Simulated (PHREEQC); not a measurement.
0.02 g of hydrous ferric oxide (600 m²/g; 0.2 weak and 0.005 strong sites per Fe, Dzombak-Morel constants, diffuse double layer) in 1 kg of water with 0.01 mol/kgw of an inert sodium salt and 5e-08 mol/kgw ZnCl2 and 7.4e-05 mol/kgw NaAsO2, at 25 °C; the pH is set by adding NaOH or the inert anion's acid. The system is closed to oxygen. No CO2 enters from the air. Nothing may precipitate in this run.

Base run: PHREEQC, ion-association model, wateq4f.dat. Each further column changes one thing. The table gives As sorbed (%).

```csv
pH,base,no electrostatic term (-no_edl),background salt from 0.01 to 0.001 mol/kgw,oxide from 0.02 to 0.1 g/kgw
3,26.0,0.1,?,77.5
4.33,42.5,?,48.4,94.2
5,47.1,?,50.7,95.8
5.67,49.9,16.5,52.0,?
7,52.5,46.9,52.9,96.8
8.33,52.0,51.9,52.1,96.3
9,48.7,44.4,?,?
9.67,39.0,20.3,40.1,?
11,7.6,0.9,8.7,29.8
```

Q: What belongs in the gaps?

A: 
- 3, background salt from 0.01 to 0.001 mol/kgw: 35.9
- 4.33, no electrostatic term (-no_edl): 1.2
- 5, no electrostatic term (-no_edl): 5.1
- 5.67, oxide from 0.02 to 0.1 g/kgw: 96.4
- 9, background salt from 0.01 to 0.001 mol/kgw: 49.2
- 9, oxide from 0.02 to 0.1 g/kgw: 94.5
- 9.67, oxide from 0.02 to 0.1 g/kgw: 86.9

The oxide is taken as insoluble; below pH 4 it would dissolve.
